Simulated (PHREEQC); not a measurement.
Part of a PHREEQC output (ion-association model, phreeqc.dat) (species under 1e-09 mol/kgw left out):

```
Initial solution 1.

-----------------------------Solution composition------------------------------

	Elements           Molality       Moles

	Ba                4.005e-05   4.005e-05
	Ca                1.542e-02   1.542e-02
	Cl                3.946e-02   3.946e-02  Charge balance
	K                 9.769e-03   9.769e-03
	Mg                8.473e-03   8.473e-03
	Mn(2)             3.276e-04   3.276e-04
	Na                1.418e-01   1.418e-01
	S(6)              8.224e-02   8.224e-02

----------------------------Description of solution----------------------------

                                       pH  =   2.920
                                       pe  =   9.300
    Specific Conductance (µS/cm,  20°C)  = 13444
                        Density (g/cm³)  =   1.01027
                               Volume (L)  =   1.00349
                        Activity of water  =   0.995
                 Ionic strength (mol/kgw)  =   2.383e-01
                       Mass of water (kg)  =   1.000e+00
                 Total alkalinity (eq/kg)  =  -3.843e-03
                       Temperature (°C)  =  20.00
                  Electrical balance (eq)  =  -2.942e-15
 Percent error, 100*(Cat-|An|)/(Cat+|An|)  =  -0.00
                               Iterations  =   9
                                  Total H  = 1.110163e+02
                                  Total O  = 5.583516e+01

----------------------------Distribution of species----------------------------

                                               Log       Log       Log    mole V
   Species          Molality    Activity  Molality  Activity     Gamma  cm³/mol

   H+              1.518e-03   1.202e-03    -2.819    -2.920    -0.101      0.00
   H2O             5.551e+01   9.953e-01     1.744    -0.002     0.000     18.05
Ba            4.005e-05
   BaSO4           2.692e-05   2.844e-05    -4.570    -4.546     0.024     (0)
   Ba+2            1.312e-05   3.566e-06    -4.882    -5.448    -0.566    -11.97
Ca            1.542e-02
   Ca+2            8.536e-03   2.642e-03    -2.069    -2.578    -0.509    -17.26
   CaSO4           6.811e-03   7.196e-03    -2.167    -2.143     0.024      7.30
   CaHSO4+         7.158e-05   5.309e-05    -4.145    -4.275    -0.130     (0)
Cl            3.946e-02
   Cl-             3.945e-02   2.779e-02    -1.404    -1.556    -0.152     18.31
   MnCl+           8.804e-06   6.419e-06    -5.055    -5.193    -0.137     -4.22
   MnCl2           7.372e-08   7.788e-08    -7.132    -7.109     0.024     92.48
K             9.769e-03
   K+              8.904e-03   6.235e-03    -2.050    -2.205    -0.155      9.20
   KSO4-           8.656e-04   6.380e-04    -3.063    -3.195    -0.132     34.37
Mg            8.473e-03
   MgSO4           4.302e-03   4.544e-03    -2.366    -2.343     0.024      5.63
   Mg+2            4.171e-03   1.389e-03    -2.380    -2.857    -0.478    -20.71
Mn(2)         3.276e-04
   Mn+2            1.809e-04   5.670e-05    -3.743    -4.246    -0.504    -17.49
   MnSO4           1.378e-04   1.456e-04    -3.861    -3.837     0.024     24.92
   MnCl+           8.804e-06   6.419e-06    -5.055    -5.193    -0.137     -4.22
   MnCl2           7.372e-08   7.788e-08    -7.132    -7.109     0.024     92.48
Na            1.418e-01
   Na+             1.316e-01   9.757e-02    -0.881    -1.011    -0.130     -1.15
   NaSO4-          1.022e-02   7.535e-03    -1.990    -2.123    -0.132     18.01
S(6)          8.224e-02
   SO4-2           5.755e-02   1.591e-02    -1.240    -1.798    -0.558     15.44
   NaSO4-          1.022e-02   7.535e-03    -1.990    -2.123    -0.132     18.01
   CaSO4           6.811e-03   7.196e-03    -2.167    -2.143     0.024      7.30
   MgSO4           4.302e-03   4.544e-03    -2.366    -2.343     0.024      5.63
   HSO4-           2.254e-03   1.672e-03    -2.647    -2.777    -0.130     40.30
   KSO4-           8.656e-04   6.380e-04    -3.063    -3.195    -0.132     34.37
   MnSO4           1.378e-04   1.456e-04    -3.861    -3.837     0.024     24.92
   CaHSO4+         7.158e-05   5.309e-05    -4.145    -4.275    -0.130     (0)
   BaSO4           2.692e-05   2.844e-05    -4.570    -4.546     0.024     (0)

------------------------------Saturation indices-------------------------------

  Phase               SI** log IAP   log K(293 K,   1 atm)

  Barite            2.65     -7.25   -9.89  BaSO4
  Gypsum            0.20     -4.38   -4.58  CaSO4:2H2O
  H2(g)           -24.48    -27.57   -3.09  H2
  H2O(g)           -1.64     -0.00    1.63  H2O
  Halite           -4.13     -2.57    1.57  NaCl
  Hausmannite     -33.08     29.21   62.29  Mn3O4
  Manganite       -11.53     13.81   25.34  MnOOH
  O2(g)           -36.03    -38.89   -2.85  O2
  Pyrochroite     -13.61      1.59   15.20  Mn(OH)2
  Pyrolusite      -16.17     26.03   42.19  MnO2:H2O
  Sylvite          -4.64     -3.76    0.87  KCl

**For a gas, SI = log10(fugacity). Fugacity = pressure * phi / 1 atm.
  For ideal gases, phi = 1.
```

**Question.** What share of the Ca does its main species hold, and what mean charge does dissolved Ca carry?

**Answer.** Ca+2 holds 55 % of the Ca; over all its species the charge per Ca is 1.11.

Precipitation was switched off in this run. Examples of supersaturated solids here: Barite, Gypsum. Others may be too. Rows of some solids may be left out of the saturation table.
